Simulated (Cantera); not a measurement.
# Gas-phase reforming

An isothermal, constant-pressure homogeneous reactor starts with CH4 : CO2 : H2 : N2 = 1 : 0.45 : 0.23 : 0.097 (molar parts), at 1400 K and 225 Torr.

Cantera simulation using GRI-Mech 3.0 (53 species, 325 reactions); the numbers are that mechanism's predictions, not measurements. GRI-Mech 3.0 stops at C3 and has no aromatics, soot or wall deposition, so with more carbon than oxygen in the feed, carbon stays in small species such as C2H2 where larger ones or solid carbon would form.

| t (s) | x CH4 | x CO2 | x H2 | x H2O | x H | x CH2O |
|---|---|---|---|---|---|---|
| 0.000500 | 0.563 | 0.253 | 0.129 | 3.62e-7 | 1.45e-7 | 2.51e-10 |
| 0.00210 | 0.563 | 0.253 | 0.129 | 5.19e-6 | 4.43e-7 | 1.23e-8 |
| 0.00879 | 0.562 | 0.253 | 0.130 | 4.21e-5 | 6.47e-7 | 1.41e-7 |
| 0.0368 | 0.561 | 0.253 | 0.130 | 0.000256 | 9.10e-7 | 5.05e-7 |
| 0.154 | 0.556 | 0.251 | 0.133 | 0.00140 | 1.07e-6 | 6.42e-7 |
| 0.647 | 0.531 | 0.242 | 0.149 | 0.00652 | 1.19e-6 | 5.85e-7 |
| 2.71 | 0.445 | 0.205 | 0.201 | 0.0298 | 1.61e-6 | 4.16e-7 |
| 11.4 | 0.251 | 0.0939 | 0.292 | 0.108 | 2.66e-6 | 1.85e-7 |
| 47.7 | 0.0924 | 0.0252 | 0.409 | 0.125 | 5.33e-6 | 5.65e-8 |
| 200 | 0.0816 | 0.0144 | 0.474 | 0.0627 | 6.08e-6 | 3.15e-8 |
x: mole fraction; the columns are a selection and need not sum to one.

Equilibrium at this temperature and pressure: CH4 0.0679, CO2 2.54e-7, H2 0.543, H2O 9.97e-7, H 6.59e-6, CH2O 2.21e-8 (gas phase only).
